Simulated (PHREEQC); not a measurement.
## Acid mine or pickling water (model solution)

Model water analysis in mmol/kgw, 65 °C, pH 3.36, pe 8.4: Na 1.81; K 0.0543; Ca 6.73; Mg 1.77; Cl 1.7; S(6) 8.89; Cu(2) 0.563; Si 0.00443; F 0.0965; Al 0.376; Sr 0.191; Pb 0.0946.

Valence states are taken as typed.

All values are PHREEQC results (ion-association model, wateq4f.dat), not measurements.

This is a speciation only: nothing precipitates in the calculation.

Q: What ionic strength does the model give?

A: ionic strength 0.0259 mol/kgw.

Q: In which forms is Sr present?

A: Sr+2 70 %, SrSO4 30 % of the Sr.

Saturation is exceeded, for instance for Anglesite, Celestite; the values hold only as long as no solid forms. Species that the database lacks are ignored. At this temperature some constants are extrapolated from 25 °C, and those without enthalpy data are left unchanged. SiF6-2 is the database's only silicon fluoride. Fluoro complexes past AlF4- and FeF3 are missing from the database.
